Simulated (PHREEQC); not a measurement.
Part of a PHREEQC output (ion-association model, phreeqc.dat) (species under 1e-09 mol/kgw left out):

```
Initial solution 1.

-----------------------------Solution composition------------------------------

	Elements           Molality       Moles

	B                 2.200e-03   2.200e-03
	Cl                1.050e-03   1.050e-03
	Cu(2)             1.100e-03   1.100e-03
	F                 8.800e-03   8.800e-03
	Fe(3)             3.500e-04   3.500e-04
	N(5)              9.900e-03   9.900e-03

----------------------------Description of solution----------------------------

                                       pH  =   2.051      Charge balance
                                       pe  =   4.000
    Specific Conductance (µS/cm,  25°C)  = 4018
                        Density (g/cm³)  =   0.99768
                               Volume (L)  =   1.00334
                        Activity of water  =   1.000
                 Ionic strength (mol/kgw)  =   1.345e-02
                       Mass of water (kg)  =   1.000e+00
                 Total alkalinity (eq/kg)  =  -1.720e-02
                       Temperature (°C)  =  25.00
                  Electrical balance (eq)  =   4.879e-13
 Percent error, 100*(Cat-|An|)/(Cat+|An|)  =   0.00
                               Iterations  =  16
                                  Total H  = 1.110295e+02
                                  Total O  = 5.553948e+01

----------------------------Distribution of species----------------------------

                                               Log       Log       Log    mole V
   Species          Molality    Activity  Molality  Activity     Gamma  cm³/mol

   H+              9.842e-03   8.892e-03    -2.007    -2.051    -0.044      0.00
   H2O             5.551e+01   9.995e-01     1.744    -0.000     0.000     18.07
B             2.200e-03
   H3BO3           1.132e-03   1.135e-03    -2.946    -2.945     0.001     39.23
   BF4-            9.374e-04   8.336e-04    -3.028    -3.079    -0.051     (0)
   BF3OH-          9.509e-05   8.456e-05    -4.022    -4.073    -0.051     (0)
   BF2(OH)2-       3.584e-05   3.187e-05    -4.446    -4.497    -0.051     (0)
   BF(OH)3-        1.382e-07   1.229e-07    -6.859    -6.910    -0.051     (0)
Cl            1.050e-03
   Cl-             1.048e-03   9.303e-04    -2.980    -3.031    -0.052     18.15
   CuCl+           1.979e-06   1.758e-06    -5.704    -5.755    -0.051      0.71
   FeCl+2          1.961e-09   1.241e-09    -8.708    -8.906    -0.199     (0)
Cu(2)         1.100e-03
   Cu+2            1.094e-03   7.022e-04    -2.961    -3.154    -0.193    -26.36
   CuF+            3.908e-06   3.476e-06    -5.408    -5.459    -0.051     (0)
   CuCl+           1.979e-06   1.758e-06    -5.704    -5.755    -0.051      0.71
F             8.800e-03
   HF              3.616e-03   3.627e-03    -2.442    -2.440     0.001     12.50
   BF4-            9.374e-04   8.336e-04    -3.028    -3.079    -0.051     (0)
   F-              3.067e-04   2.720e-04    -3.513    -3.565    -0.052     -1.24
   FeF2+           2.311e-04   2.062e-04    -3.636    -3.686    -0.050     (0)
   BF3OH-          9.509e-05   8.456e-05    -4.022    -4.073    -0.051     (0)
   FeF3            8.860e-05   8.887e-05    -4.053    -4.051     0.001     (0)
   BF2(OH)2-       3.584e-05   3.187e-05    -4.446    -4.497    -0.051     (0)
   FeF+2           3.009e-05   1.904e-05    -4.522    -4.720    -0.199     (0)
   HF2-            4.257e-06   3.786e-06    -5.371    -5.422    -0.051     22.14
   CuF+            3.908e-06   3.476e-06    -5.408    -5.459    -0.051     (0)
   BF(OH)3-        1.382e-07   1.229e-07    -6.859    -6.910    -0.051     (0)
Fe(3)         3.500e-04
   FeF2+           2.311e-04   2.062e-04    -3.636    -3.686    -0.050     (0)
   FeF3            8.860e-05   8.887e-05    -4.053    -4.051     0.001     (0)
   FeF+2           3.009e-05   1.904e-05    -4.522    -4.720    -0.199     (0)
   Fe+3            1.100e-07   4.416e-08    -6.958    -7.355    -0.396     (0)
   FeOH+2          5.065e-08   3.205e-08    -7.295    -7.494    -0.199     (0)
   FeCl+2          1.961e-09   1.241e-09    -8.708    -8.906    -0.199     (0)
   Fe(OH)2+        1.336e-09   1.193e-09    -8.874    -8.923    -0.049     (0)
N(5)          9.900e-03
   NO3-            9.900e-03   8.761e-03    -2.004    -2.057    -0.053     29.57

------------------------------Saturation indices-------------------------------

  Phase               SI** log IAP   log K(298 K,   1 atm)

  Fe(OH)3(a)       -6.09     -1.20    4.89  Fe(OH)3
  Goethite         -0.20     -1.20   -1.00  FeOOH
  H2(g)           -12.15    -15.25   -3.10  H2
  H2O(g)           -1.50     -0.00    1.50  H2O
  Hematite          1.60     -2.40   -4.01  Fe2O3
  O2(g)           -58.98    -61.88   -2.89  O2

**For a gas, SI = log10(fugacity). Fugacity = pressure * phi / 1 atm.
  For ideal gases, phi = 1.
```

### Question
What share of the F does its main species hold, and what mean charge does dissolved F carry?

### Answer
BF4- holds 43 % of the F; over all its species the charge per F is -0.12.

No solid was allowed to form. Examples of supersaturated solids here: Hematite (slow to form). Others may be too. Real BF4- forms and hydrolyses slowly; the run takes it at equilibrium. Fluoro complexes past AlF4- and FeF3 are missing from the database. Rows of some solids may be left out of the saturation table. The pe isn't typed and stays at its default of 4, so the indices of metals, sulfur and redox gases mean little. The printed conductance leaves out ions that have no diffusion coefficient in the database.
